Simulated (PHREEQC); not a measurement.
PHREEQC input (ion-association model, wateq4f.dat):

```
SOLUTION 1
  temp 25
  units mol/kgw
  pH 7 charge
  S(-2) 0.15
  Na 0.168
  Cl 0.11
  Mn(2) 0.046
END
```

Output (species under 1e-12 mol/kgw left out):

```
Initial solution 1.

-----------------------------Solution composition------------------------------

	Elements           Molality       Moles

	Cl                1.100e-01   1.100e-01
	Mn(2)             4.600e-02   4.600e-02
	Na                1.680e-01   1.680e-01
	S(-2)             1.500e-01   1.500e-01

----------------------------Description of solution----------------------------

                                       pH  =   9.116      Charge balance
                                       pe  =   4.000
                        Activity of water  =   0.992
                 Ionic strength (mol/kgw)  =   2.950e-01
                       Mass of water (kg)  =   1.000e+00
                 Total alkalinity (eq/kg)  =   1.500e-01
                       Temperature (°C)  =  25.00
                  Electrical balance (eq)  =   1.601e-10
 Percent error, 100*(Cat-|An|)/(Cat+|An|)  =   0.00
                               Iterations  =   7
                                  Total H  = 1.111636e+02
                                  Total O  = 5.550679e+01

----------------------------Distribution of species----------------------------

                                               Log       Log       Log    mole V
   Species          Molality    Activity  Molality  Activity     Gamma  cm³/mol

   OH-             1.919e-05   1.296e-05    -4.717    -4.887    -0.171     (0)
   H+              9.789e-10   7.663e-10    -9.009    -9.116    -0.106      0.00
   H2O             5.551e+01   9.920e-01     1.744    -0.003     0.000     18.07
Cl            1.100e-01
   Cl-             1.050e-01   7.160e-02    -0.979    -1.145    -0.166     (0)
   MnCl+           4.828e-03   3.447e-03    -2.316    -2.463    -0.146     (0)
   MnCl2           1.007e-04   1.077e-04    -3.997    -3.968     0.029     (0)
   MnCl3-          2.976e-06   2.125e-06    -5.526    -5.673    -0.146     (0)
Mn(2)         4.600e-02
   Mn+2            4.052e-02   1.182e-02    -1.392    -1.928    -0.535     (0)
   MnCl+           4.828e-03   3.447e-03    -2.316    -2.463    -0.146     (0)
   MnOH+           5.508e-04   3.932e-04    -3.259    -3.405    -0.146     (0)
   MnCl2           1.007e-04   1.077e-04    -3.997    -3.968     0.029     (0)
   MnCl3-          2.976e-06   2.125e-06    -5.526    -5.673    -0.146     (0)
   Mn(OH)3-        5.691e-10   4.062e-10    -9.245    -9.391    -0.146     (0)
Na            1.680e-01
   Na+             1.680e-01   1.218e-01    -0.775    -0.914    -0.140     (0)
S(-2)         1.500e-01
   HS-             1.493e-01   1.008e-01    -0.826    -0.996    -0.171     (0)
   H2S             6.312e-04   6.755e-04    -3.200    -3.170     0.029     (0)
   S-2             6.120e-05   1.589e-05    -4.213    -4.799    -0.586     (0)

------------------------------Saturation indices-------------------------------

  Phase               SI** log IAP   log K(298 K,   1 atm)

  Birnessite       -1.07     42.53   43.60  MnO2
  H2(g)           -26.23    -29.38   -3.15  H2
  H2O(g)           -1.51     -0.00    1.51  H2O
  H2S(g)           -2.17     -3.17   -1.00  H2S
  Halite           -3.64     -2.06    1.58  NaCl
  Hausmannite      14.10     75.13   61.03  Mn3O4
  Manganite         4.07     29.41   25.34  MnOOH
  MnCl2:4H2O       -6.94     -4.23    2.71  MnCl2:4H2O
  MnS(Green)        2.39      6.19    3.80  MnS
  Nsutite          -0.04     42.53   42.56  MnO2
  O2(g)           -30.73    -33.62   -2.89  O2
  Pyrochroite       1.10     16.30   15.20  Mn(OH)2
  Pyrolusite        1.15     42.53   41.38  MnO2
  Sulfur           18.23      3.20  -15.03  S

**For a gas, SI = log10(fugacity). Fugacity = pressure * phi / 1 atm.
  For ideal gases, phi = 1.
```

This is a speciation only: nothing precipitates in the calculation. Saturation is exceeded, for instance for MnS(Green), Pyrochroite; the values hold only as long as no solid forms. The polysulfide entries of wateq4f.dat were taken out for this run. Rows of some solids may be left out of the saturation table. The pe isn't typed and stays at its default of 4, so the indices of metals, sulfur and redox gases mean little.
